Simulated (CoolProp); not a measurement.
Vapour-liquid equilibrium of R125 (1) + CF3OCH3 (HFE-143m) (2) at 12.7 bar; x and y are mole fractions of (1).

Model: multi-fluid Helmholtz-energy mixture model, Lemmon 2005 and Akasaka 2012; pair parameters Bell 2016, in CoolProp.

```json
[
 {"x": "0.05", "bubble temperature, mixture model (K)": "326.2", "bubble temperature, Raoult's law (K)": "325.7", "y, mixture model": "0.081", "y, Raoult's law": "0.106"},
 {"x": "0.15", "bubble temperature, mixture model (K)": "322.3", "bubble temperature, Raoult's law (K)": "321.1", "y, mixture model": "0.232", "y, Raoult's law": "0.286"},
 {"x": "0.25", "bubble temperature, mixture model (K)": "318.5", "bubble temperature, Raoult's law (K)": "316.9", "y, mixture model": "0.368", "y, Raoult's law": "0.433"},
 {"x": "0.35", "bubble temperature, mixture model (K)": "314.8", "bubble temperature, Raoult's law (K)": "313.2", "y, mixture model": "0.490", "y, Raoult's law": "0.554"},
 {"x": "0.45", "bubble temperature, mixture model (K)": "311.3", "bubble temperature, Raoult's law (K)": "309.8", "y, mixture model": "0.597", "y, Raoult's law": "0.655"},
 {"x": "0.55", "bubble temperature, mixture model (K)": "308.0", "bubble temperature, Raoult's law (K)": "306.6", "y, mixture model": "0.692", "y, Raoult's law": "0.741"},
 {"x": "0.65", "bubble temperature, mixture model (K)": "304.8", "bubble temperature, Raoult's law (K)": "303.7", "y, mixture model": "0.776", "y, Raoult's law": "0.814"},
 {"x": "0.75", "bubble temperature, mixture model (K)": "301.8", "bubble temperature, Raoult's law (K)": "301.0", "y, mixture model": "0.850", "y, Raoult's law": "0.877"},
 {"x": "0.85", "bubble temperature, mixture model (K)": "299.0", "bubble temperature, Raoult's law (K)": "298.5", "y, mixture model": "0.915", "y, Raoult's law": "0.931"},
 {"x": "0.95", "bubble temperature, mixture model (K)": "296.4", "bubble temperature, Raoult's law (K)": "296.2", "y, mixture model": "0.973", "y, Raoult's law": "0.979"}
]
```

The largest gap from Raoult's law is +1.6 K in bubble temperature, at x = 0.35. No azeotrope shows between x = 0.05 and 0.95.

Pair parameters are fitted to limited data, so mixtures are less certain than the pure fluids.
